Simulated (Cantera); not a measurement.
Feed: 1 mol CHF3, 0.093 mol F2, at 3425 K and 3.80 mbar.

Equilibrium computed with Cantera from the NASA thermochemical tables; the gas is ideal and each condensed phase is pure. Candidate condensed phases: C, C6H6, C7H8, C8H18; 95 gas species. Rates play no part.

Base state: F 0.609, H 0.130, HF 0.101, C 0.0858, CF 0.0283, C3 0.0279, C2 0.0165, H2 0.000262 (mole fractions); condensed: gas only.

Problem. What changes in the equilibrium state with this change: pressure from 3.80 mbar to 1.60 Pa?

Solution. 
```json
[
 {"species": "F", "before": "0.609", "after": "0.614"},
 {"species": "H", "before": "0.130", "after": "0.192"},
 {"species": "C", "before": "0.0858", "after": "0.192"},
 {"species": "HF", "before": "0.101", "after": "0.000631"},
 {"species": "C3", "before": "0.0279", "after": "5.55e-6"},
 {"species": "CF", "before": "0.0283", "after": "0.000269"},
 {"species": "C2", "before": "0.0165", "after": "0.000347"},
 {"species": "C5", "before": "5.52e-5", "after": "<1e-9"},
 {"species": "C4", "before": "5.16e-5", "after": "<1e-9"},
 {"species": "CF2", "before": "0.000253", "after": "1.02e-8"}
]
```
